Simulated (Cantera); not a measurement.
# Equilibrium for sublimation and decomposition of ceramics: SiC + C + N₂

Feed: 1 mol SiC, 0.031 mol C, a varied amount of N₂, equilibrated at 0.000120 bar.

Cantera equilibrium calculation (NASA polynomials, part measured and part estimated; ideal gas, pure solids and liquids). Candidate condensed phases: C, Si, SiC, Si₃N₄; 20 gas species. Kinetics and transport are ignored.

Question: Map the stable condensed phases over T = 1150, 1250, 1350, 1450, 1550, 1650, 1750, 1850, 1950, 2050, 2150, 2250, 2350 °C and n(N₂) in mol = 0.49, 0.66, 0.89, 1.2, 1.6, 2.1, 2.9, 3.8.

Answer: 
```
T in °C \ n(N₂) in mol
         0.49 0.66 0.89  1.2  1.6  2.1  2.9  3.8
   2350     A    A    A    A    A    A    A    B
   2250     A    A    A    A    A    A    A    A
   2150     A    A    A    A    A    A    A    A
   2050     A    A    A    A    A    A    A    A
   1950     C    C    A    A    A    A    A    A
   1850     C    C    C    C    C    C    C    C
   1750     C    C    C    C    C    C    C    C
   1650     C    C    C    C    C    C    C    C
   1550     C    C    C    C    C    C    C    C
   1450     C    C    C    C    C    C    C    C
   1350     C    C    C    C    C    C    C    C
   1250     C    C    C    C    C    C    C    C
   1150     C    C    C    C    C    C    C    C
```
A: C; B: gas only; C: C + SiC.
